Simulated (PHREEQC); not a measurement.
3.9 g of hydrous ferric oxide (600 m²/g; 0.2 weak and 0.005 strong sites per Fe, Dzombak-Morel constants, diffuse double layer) in 1 kg of water with 0.1 mol/kgw of an inert sodium salt and 2.9e-05 mol/kgw CdCl2 and 0.0028 mol/kgw PbCl2, at 25 °C; the pH is set by adding NaOH or the inert anion's acid. O2 is buffered at 0.21 atm. CO2 from the air is kept out. Precipitation was switched off in this run.

Equilibrium calculation in PHREEQC: ion-association model, wateq4f.dat.

| pH | Cd sorbed (%) | Pb sorbed (%) | surface charge σ (C/m²) | surface potential ψ (mV) |
|---|---|---|---|---|
| 3 | 0.0 | 5.2 | 0.364 | 150 |
| 3.5 | 0.0 | 7.7 | 0.352 | 148 |
| 4 | 0.0 | 10.1 | 0.325 | 145 |
| 4.5 | 0.0 | 24.0 | 0.281 | 138 |
| 5 | 0.1 | 61.6 | 0.235 | 129 |
| 5.5 | 0.5 | 89.8 | 0.193 | 120 |
| 6 | 2.5 | 98.0 | 0.153 | 108 |
| 6.5 | 12.6 | 99.6 | 0.117 | 95 |
| 7 | 44.5 | 99.9 | 0.084 | 79 |
| 7.5 | 82.5 | 100.0 | 0.057 | 61 |
| 8 | 96.8 | 100.0 | 0.033 | 41 |
| 8.5 | 99.5 | 100.0 | 0.014 | 18 |
| 9 | 99.9 | 100.0 | -0.004 | -5 |
| 9.5 | 100.0 | 100.0 | -0.022 | -28 |
| 10 | 100.0 | 100.0 | -0.042 | -49 |
| 10.5 | 100.0 | 100.0 | -0.067 | -68 |
| 11 | 100.0 | 100.0 | -0.092 | -83 |

The oxide is taken as insoluble; below pH 4 it would dissolve.
